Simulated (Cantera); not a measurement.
Cantera with NASA thermochemical tables; ideal gases at 1 bar, condensed phases pure. Values are per mole of reaction as written; species without (g) are pure solids or liquids, kept so even where they would boil at 1 bar.

### Question
Between 300 and 1473 K, where is each reaction favourable under standard conditions?
- 4 Cl(g) + 2 PbO(g) → O2(g) + 2 PbCl2
- Cl2(g) + PbO → PbCl2 + O(g)
- 3 PbCl2 + O3(g) → 3 Cl2(g) + 3 PbO(g)

### Answer
- 4 Cl(g) + 2 PbO(g) → O2(g) + 2 PbCl2: ΔG° is -1146 kJ at 300 K and -464 kJ at 1473 K; it stays negative (K > 1). ΔH° is -1216 kJ and ΔS° -510 J/K at 1473 K.
- Cl2(g) + PbO → PbCl2 + O(g): ΔG° is 107 kJ at 300 K and 61 kJ at 1473 K; it stays positive (K < 1). ΔH° is 137 kJ and ΔS° 52 J/K at 1473 K.
- 3 PbCl2 + O3(g) → 3 Cl2(g) + 3 PbO(g): ΔG° is 925 kJ at 300 K and 231 kJ at 1473 K; it stays positive (K < 1). ΔH° is 924 kJ and ΔS° 470 J/K at 1473 K.
